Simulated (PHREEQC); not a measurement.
Part of a PHREEQC output (ion-association model, wateq4f.dat) (species under 1e-09 mol/kgw left out):

```
Initial solution 1.

-----------------------------Solution composition------------------------------

	Elements           Molality       Moles

	F                 1.300e-02   1.300e-02
	Na                7.000e-04   7.000e-04

----------------------------Description of solution----------------------------

                                       pH  =   2.613      Charge balance
                                       pe  =   4.000
                        Activity of water  =   1.000
                 Ionic strength (mol/kgw)  =   3.279e-03
                       Mass of water (kg)  =   1.000e+00
                 Total alkalinity (eq/kg)  =  -1.230e-02
                       Temperature (°C)  =  14.00
                  Electrical balance (eq)  =  -1.423e-13
 Percent error, 100*(Cat-|An|)/(Cat+|An|)  =  -0.00
                               Iterations  =   7
                                  Total H  = 1.110247e+02
                                  Total O  = 5.550622e+01

----------------------------Distribution of species----------------------------

                                               Log       Log       Log    mole V
   Species          Molality    Activity  Molality  Activity     Gamma  cm³/mol

   H+              2.580e-03   2.438e-03    -2.588    -2.613    -0.025      0.00
   H2O             5.551e+01   9.997e-01     1.744    -0.000     0.000     18.03
F             1.300e-02
   HF              8.999e-03   9.006e-03    -2.046    -2.045     0.000     (0)
   F-              3.179e-03   2.988e-03    -2.498    -2.525    -0.027     (0)
   H2F2            3.109e-04   3.111e-04    -3.507    -3.507     0.000     (0)
   HF2-            9.933e-05   9.336e-05    -4.003    -4.030    -0.027     (0)
   NaF             1.130e-06   1.131e-06    -5.947    -5.947     0.000     (0)
Na            7.000e-04
   Na+             6.989e-04   6.576e-04    -3.156    -3.182    -0.026     (0)
   NaF             1.130e-06   1.131e-06    -5.947    -5.947     0.000     (0)

------------------------------Saturation indices-------------------------------

  Phase               SI** log IAP   log K(287 K,   1 atm)

  H2(g)           -13.23    -16.33   -3.10  H2
  H2O(g)           -1.81     -0.00    1.81  H2O
  O2(g)           -60.61    -63.41   -2.80  O2

**For a gas, SI = log10(fugacity). Fugacity = pressure * phi / 1 atm.
  For ideal gases, phi = 1.
```

Question: What share of the F does its main species hold, and what mean charge does dissolved F carry?

Answer: HF holds 69 % of the F; over all its species the charge per F is -0.25.

This is a speciation only: nothing precipitates in the calculation. Constants without temperature data keep their 25 °C values here. Rows of some solids may be left out of the saturation table. The pe isn't typed and stays at its default of 4, so the indices of metals, sulfur and redox gases mean little. Solids whose constants lack an enthalpy keep their 25 °C log K in the table.
